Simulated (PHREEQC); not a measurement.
Part of a PHREEQC output (ion-association model, wateq4f.dat) (species under 1e-09 mol/kgw left out):

```
Initial solution 1.

-----------------------------Solution composition------------------------------

	Elements           Molality       Moles

	Ag                6.200e-05   6.200e-05
	B                 2.400e-02   2.400e-02
	F                 2.061e-01   2.061e-01
	S(6)              1.300e-04   1.300e-04

----------------------------Description of solution----------------------------

                                       pH  =   1.617      Charge balance
                                       pe  =   4.000
                        Activity of water  =   0.998
                 Ionic strength (mol/kgw)  =   2.763e-02
                       Mass of water (kg)  =   1.000e+00
                 Total alkalinity (eq/kg)  =  -2.063e-01
                       Temperature (°C)  =  15.00
                  Electrical balance (eq)  =   3.474e-13
 Percent error, 100*(Cat-|An|)/(Cat+|An|)  =   0.00
                               Iterations  =  10
                                  Total H  = 1.111469e+02
                                  Total O  = 5.550684e+01

----------------------------Distribution of species----------------------------

                                               Log       Log       Log    mole V
   Species          Molality    Activity  Molality  Activity     Gamma  cm³/mol

   H+              2.751e-02   2.418e-02    -1.561    -1.617    -0.056      0.00
   H2O             5.551e+01   9.976e-01     1.744    -0.001     0.000     18.03
Ag            6.200e-05
   Ag+             6.164e-05   5.278e-05    -4.210    -4.278    -0.067     (0)
   AgF             3.275e-07   3.296e-07    -6.485    -6.482     0.003     (0)
   AgSO4-          3.526e-08   3.019e-08    -7.453    -7.520    -0.067     (0)
B             2.400e-02
   BF4-            2.390e-02   2.018e-02    -1.622    -1.695    -0.073     (0)
   BF3OH-          1.034e-04   8.728e-05    -3.986    -4.059    -0.073     (0)
   BF2(OH)2-       1.393e-06   1.177e-06    -5.856    -5.929    -0.073     (0)
   H3BO3           2.330e-07   2.345e-07    -6.633    -6.630     0.003     (0)
F             2.061e-01
   HF              6.978e-02   7.023e-02    -1.156    -1.153     0.003     (0)
   BF4-            2.390e-02   2.018e-02    -1.622    -1.695    -0.073     (0)
   H2F2            1.817e-02   1.828e-02    -1.741    -1.738     0.003     (0)
   F-              2.714e-03   2.310e-03    -2.566    -2.636    -0.070     (0)
   HF2-            6.682e-04   5.686e-04    -3.175    -3.245    -0.070     (0)
   BF3OH-          1.034e-04   8.728e-05    -3.986    -4.059    -0.073     (0)
   BF2(OH)2-       1.393e-06   1.177e-06    -5.856    -5.929    -0.073     (0)
   AgF             3.275e-07   3.296e-07    -6.485    -6.482     0.003     (0)
S(6)          1.300e-04
   HSO4-           7.126e-05   6.107e-05    -4.147    -4.214    -0.067     (0)
   SO4-2           5.871e-05   3.201e-05    -4.231    -4.495    -0.263     (0)
   AgSO4-          3.526e-08   3.019e-08    -7.453    -7.520    -0.067     (0)

------------------------------Saturation indices-------------------------------

  Phase               SI** log IAP   log K(288 K,   1 atm)

  Ag2O            -18.17     -5.32   12.85  Ag2O
  AgF:4H2O         -7.36     -6.92    0.44  AgF:4H2O
  AgMetal           5.87     -8.28  -14.15  Ag
  H2(g)           -11.23    -14.34   -3.11  H2
  H2O(g)           -1.78     -0.00    1.78  H2O
  O2(g)           -64.23    -67.04   -2.81  O2

**For a gas, SI = log10(fugacity). Fugacity = pressure * phi / 1 atm.
  For ideal gases, phi = 1.
```

Problem. What share of the F does its main species hold, and what mean charge does dissolved F carry?

Solution. BF4- holds 46 % of the F; over all its species the charge per F is -0.13.

This is a speciation only: nothing precipitates in the calculation. wateq4f.dat counts part of the HF as a dimer, H2F2, which phreeqc.dat doesn't know; its constant is uncertain. Real BF4- forms and hydrolyses slowly; the run takes it at equilibrium. Rows of some solids may be left out of the saturation table. The pe isn't typed and stays at its default of 4, so the indices of metals, sulfur and redox gases mean little. Solids whose constants lack an enthalpy keep their 25 °C log K in the table.
